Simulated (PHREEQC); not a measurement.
Part of a PHREEQC output (ion-association model, wateq4f.dat) (species under 1e-09 mol/kgw left out):

```
Initial solution 1.

-----------------------------Solution composition------------------------------

	Elements           Molality       Moles

	Cl                4.400e-04   4.400e-04
	Cu(2)             4.300e-03   4.300e-03
	Mg                6.000e-04   6.000e-04
	Na                6.400e-05   6.400e-05
	S(6)              4.932e-03   4.932e-03

----------------------------Description of solution----------------------------

                                       pH  =   3.514      Charge balance
                                       pe  =   4.000
                        Activity of water  =   1.000
                 Ionic strength (mol/kgw)  =   1.518e-02
                       Mass of water (kg)  =   1.000e+00
                 Total alkalinity (eq/kg)  =  -4.400e-04
                       Temperature (°C)  =  37.00
                  Electrical balance (eq)  =   2.131e-15
 Percent error, 100*(Cat-|An|)/(Cat+|An|)  =   0.00
                               Iterations  =  10
                                  Total H  = 1.110129e+02
                                  Total O  = 5.552594e+01

----------------------------Distribution of species----------------------------

                                               Log       Log       Log    mole V
   Species          Molality    Activity  Molality  Activity     Gamma  cm³/mol

   H+              3.413e-04   3.063e-04    -3.467    -3.514    -0.047      0.00
   H2O             5.551e+01   9.998e-01     1.744    -0.000     0.000     18.14
Cl            4.400e-04
   Cl-             4.358e-04   3.831e-04    -3.361    -3.417    -0.056     (0)
   CuCl+           4.215e-06   3.712e-06    -5.375    -5.430    -0.055     (0)
Cu(2)         4.300e-03
   Cu+2            3.291e-03   2.046e-03    -2.483    -2.689    -0.206     (0)
   CuSO4           1.004e-03   1.008e-03    -2.998    -2.997     0.002     (0)
   CuCl+           4.215e-06   3.712e-06    -5.375    -5.430    -0.055     (0)
   CuOH+           7.586e-08   6.680e-08    -7.120    -7.175    -0.055     (0)
   Cu2(OH)2+2      1.017e-08   6.138e-09    -7.993    -8.212    -0.219     (0)
Mg            6.000e-04
   Mg+2            4.181e-04   2.597e-04    -3.379    -3.586    -0.207     (0)
   MgSO4           1.819e-04   1.825e-04    -3.740    -3.739     0.002     (0)
Na            6.400e-05
   Na+             6.324e-05   5.584e-05    -4.199    -4.253    -0.054     (0)
   NaSO4-          7.571e-07   6.707e-07    -6.121    -6.173    -0.053     (0)
S(6)          4.932e-03
   SO4-2           3.646e-03   2.228e-03    -2.438    -2.652    -0.214     (0)
   CuSO4           1.004e-03   1.008e-03    -2.998    -2.997     0.002     (0)
   MgSO4           1.819e-04   1.825e-04    -3.740    -3.739     0.002     (0)
   HSO4-           9.884e-05   8.723e-05    -4.005    -4.059    -0.054     (0)
   NaSO4-          7.571e-07   6.707e-07    -6.121    -6.173    -0.053     (0)

------------------------------Saturation indices-------------------------------

  Phase               SI** log IAP   log K(310 K,   1 atm)

  Antlerite        -4.95      3.34    8.29  Cu3(OH)4SO4
  Atacamite        -5.06      1.75    6.81  Cu2(OH)3Cl
  Brochantite      -7.67      7.67   15.34  Cu4(OH)6SO4
  Brucite         -12.63      3.44   16.07  Mg(OH)2
  Chalcanthite     -2.74     -5.34   -2.60  CuSO4:5H2O
  Cu(OH)2          -3.87      4.34    8.21  Cu(OH)2
  CuOCuSO4        -11.52     -1.00   10.52  CuO:CuSO4
  CuSO4            -7.84     -5.34    2.50  CuSO4
  Epsomite         -4.18     -6.24   -2.06  MgSO4:7H2O
  H2(g)           -15.03    -18.23   -3.20  H2
  H2O(g)           -1.21     -0.00    1.21  H2O
  Halite           -9.28     -7.67    1.61  NaCl
  Langite          -7.99      7.67   15.67  Cu4(OH)6SO4:H2O
  Melanothallite  -12.90     -9.52    3.38  CuCl2
  Mirabilite      -10.58    -11.16   -0.58  Na2SO4:10H2O
  O2(g)           -49.23    -52.20   -2.97  O2
  Tenorite         -2.85      4.34    7.19  CuO
  Thenardite      -10.96    -11.16   -0.20  Na2SO4

**For a gas, SI = log10(fugacity). Fugacity = pressure * phi / 1 atm.
  For ideal gases, phi = 1.
```

Problem. What share of the S does its main species hold, and what mean charge does dissolved S carry?

Solution. SO4-2 holds 74 % of the S; over all its species the charge per S is -1.50.

No solid was allowed to form. Away from 25 °C the constants follow the database's enthalpies or fits; those with neither stay at their 25 °C values. Rows of some solids may be left out of the saturation table. The pe isn't typed and stays at its default of 4, so the indices of metals, sulfur and redox gases mean little. Solids whose constants lack an enthalpy keep their 25 °C log K in the table.
